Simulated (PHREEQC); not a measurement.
Part of a PHREEQC output (ion-association model, wateq4f.dat) (species under 1e-09 mol/kgw left out):

```
Initial solution 1.

-----------------------------Solution composition------------------------------

	Elements           Molality       Moles

	Br                5.270e-02   5.270e-02
	C(4)              2.197e-03   2.197e-03  Equilibrium with CO2(g)
	K                 5.100e-02   5.100e-02
	Mg                3.000e-05   3.000e-05
	Na                1.700e-03   1.700e-03
	S(6)              3.000e-05   3.000e-05

----------------------------Description of solution----------------------------

                                       pH  =   4.469      Charge balance
                                       pe  =   4.000
                        Activity of water  =   0.998
                 Ionic strength (mol/kgw)  =   5.285e-02
                       Mass of water (kg)  =   1.000e+00
                 Total alkalinity (eq/kg)  =  -3.330e-15
                       Total CO2 (mol/kg)  =   2.197e-03
                       Temperature (°C)  =  44.00
                  Electrical balance (eq)  =   3.412e-15
 Percent error, 100*(Cat-|An|)/(Cat+|An|)  =   0.00
                               Iterations  =  13
                                  Total H  = 1.110125e+02
                                  Total O  = 5.551077e+01

----------------------------Distribution of species----------------------------

                                               Log       Log       Log    mole V
   Species          Molality    Activity  Molality  Activity     Gamma  cm³/mol

   H+              4.005e-05   3.393e-05    -4.397    -4.469    -0.072      0.00
   OH-             1.354e-09   1.086e-09    -8.868    -8.964    -0.096     (0)
   H2O             5.551e+01   9.982e-01     1.744    -0.001     0.000     18.19
Br            5.270e-02
   Br-             5.270e-02   4.280e-02    -1.278    -1.369    -0.090     (0)
C(4)          2.197e-03
   CO2             2.157e-03   2.183e-03    -2.666    -2.661     0.005     (0)
   HCO3-           4.009e-05   3.289e-05    -4.397    -4.483    -0.086     (0)
   NaHCO3          2.530e-08   2.561e-08    -7.597    -7.592     0.005     (0)
   MgHCO3+         7.488e-09   6.044e-09    -8.126    -8.219    -0.093     (0)
K             5.100e-02
   K+              5.099e-02   4.097e-02    -1.292    -1.388    -0.095     (0)
   KSO4-           5.212e-06   4.276e-06    -5.283    -5.369    -0.086     (0)
Mg            3.000e-05
   Mg+2            2.994e-05   1.395e-05    -4.524    -4.855    -0.332     (0)
   MgSO4           5.566e-08   5.634e-08    -7.254    -7.249     0.005     (0)
   MgHCO3+         7.488e-09   6.044e-09    -8.126    -8.219    -0.093     (0)
Na            1.700e-03
   Na+             1.700e-03   1.385e-03    -2.770    -2.859    -0.089     (0)
   NaSO4-          1.030e-07   8.452e-08    -6.987    -7.073    -0.086     (0)
   NaHCO3          2.530e-08   2.561e-08    -7.597    -7.592     0.005     (0)
S(6)          3.000e-05
   SO4-2           2.456e-05   1.088e-05    -4.610    -4.964    -0.354     (0)
   KSO4-           5.212e-06   4.276e-06    -5.283    -5.369    -0.086     (0)
   NaSO4-          1.030e-07   8.452e-08    -6.987    -7.073    -0.086     (0)
   HSO4-           6.888e-08   5.593e-08    -7.162    -7.252    -0.090     (0)
   MgSO4           5.566e-08   5.634e-08    -7.254    -7.249     0.005     (0)

------------------------------Saturation indices-------------------------------

  Phase               SI** log IAP   log K(317 K,   1 atm)

  Brucite         -11.57      4.08   15.65  Mg(OH)2
  CO2(g)           -1.00     -2.66   -1.66  CO2
  Epsomite         -7.81     -9.82   -2.02  MgSO4:7H2O
  H2(g)           -16.94    -20.17   -3.23  H2
  H2O(g)           -1.05     -0.00    1.05  H2O
  Magnesite        -6.77    -15.07   -8.30  MgCO3
  Mirabilite      -10.41    -10.69   -0.28  Na2SO4:10H2O
  Nahcolite        -6.96     -7.34   -0.38  NaHCO3
  Natron          -15.32    -15.94   -0.62  Na2CO3:10H2O
  O2(g)           -43.28    -46.29   -3.00  O2
  Thenardite      -10.48    -10.68   -0.20  Na2SO4
  Thermonatrite   -15.93    -15.93    0.00  Na2CO3:H2O
  Trona           -21.69    -23.27   -1.59  NaHCO3:Na2CO3:2H2O

**For a gas, SI = log10(fugacity). Fugacity = pressure * phi / 1 atm.
  For ideal gases, phi = 1.
```

Task: What share of the C does its main species hold, and what mean charge does dissolved C carry?

Result: CO2 holds 98 % of the C; over all its species the charge per C is -0.02.

This is a speciation only: nothing precipitates in the calculation. Constants without temperature data keep their 25 °C values here. Rows of some solids may be left out of the saturation table. The pe isn't typed and stays at its default of 4, so the indices of metals, sulfur and redox gases mean little. Solids whose constants lack an enthalpy keep their 25 °C log K in the table.
